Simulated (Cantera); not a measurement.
Source: NASA polynomial tables (part measured, part estimated), evaluated in Cantera. Values are per mole of reaction as written; species without (g) are pure solids or liquids, kept so even where they would boil at 1 bar.

2 CO2(g) + 2 K(g) ⇌ CO(g) + K2CO3, with ΔH° = -651.6 kJ and ΔS° = -394.9 J/K at 300 K.

Task: How far is the shortcut ΔG° ≈ ΔH°(300 K) − T·ΔS°(300 K) from the full temperature-dependent value at 1548, 1698, 1848, 1998, 2148, 2298, 2448 K?

Result: 
| T (K) | shortcut (kJ) | full (kJ) | difference (kJ) | difference in log10 K | condensed phases |
|---|---|---|---|---|---|
| 1548 | -40.4 | -108.4 | 68.0 | -2.29 | K2CO3(l) |
| 1698 | 18.9 | -66.8 | 85.7 | -2.64 | K2CO3(l) |
| 1848 | 78.1 | -26.4 | 104.5 | -2.95 | K2CO3(l) |
| 1998 | 137.3 | 13.1 | 124.3 | -3.25 | K2CO3(l) |
| 2148 | 196.6 | 51.5 | 145.0 | -3.53 | K2CO3(l) |
| 2298 | 255.8 | 89.2 | 166.6 | -3.79 | K2CO3(l) |
| 2448 | 315.0 | 126.0 | 189.0 | -4.03 | K2CO3(l) |
The shortcut ignores heat capacities and the phase changes listed.
